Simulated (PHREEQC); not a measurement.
## Copper plating or etch bath: an equilibrium model

Consider water at 25 °C with 0.0036 mol CuCl2, 4.9e-05 mol HNO3 and 0.3 mol FeCl3 per kg of water. Closed to the air; pH follows from the charge balance.

Computed with PHREEQC (ion-association model, phreeqc.dat).

Question: Give the saturation index SI = log(IAP/K) of Goethite (FeOOH), Hematite (Fe2O3), Fe(OH)3(a) (Fe(OH)3), before anything precipitates. Which could form?

Answer: Goethite +4.18; Hematite +10.38; Fe(OH)3(a) -1.71. Supersaturated: Goethite, Hematite. (pH 1.92.)

The ionic strength is past about 0.7 mol/kgw, beyond the range of this activity model, so the values are rough.
